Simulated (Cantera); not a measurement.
A freely propagating, adiabatic, planar premixed flame of 8.93 % C2H4, 19.1 % O2, 72.0 % N2, unburnt at 700 K and 0.190 bar; mixture-averaged transport, grid criteria slope 0.08 and curve 0.16, no radiation.

Model: GRI-Mech 3.0 (53 species, 325 reactions), integrated in Cantera. GRI-Mech 3.0 was tuned for natural gas; its chemistry of ethylene as a main component is partial and can be far from experiment. Burning velocities carry a grid error of a few per cent, more on coarse grids.

### Question
Predict: laminar burning velocity; thermal thickness; peak x(OH); peak x(H); peak x(C2H); peak x(CH2).

### Answer
| Item | Value |
|---|---|
| laminar burning velocity | 393 cm/s |
| thermal thickness | 1.15 mm |
| peak x(OH) | 0.00960 |
| peak x(H) | 0.0224 |
| peak x(C2H) | 3.94e-5 |
| peak x(CH2) | 0.000234 |
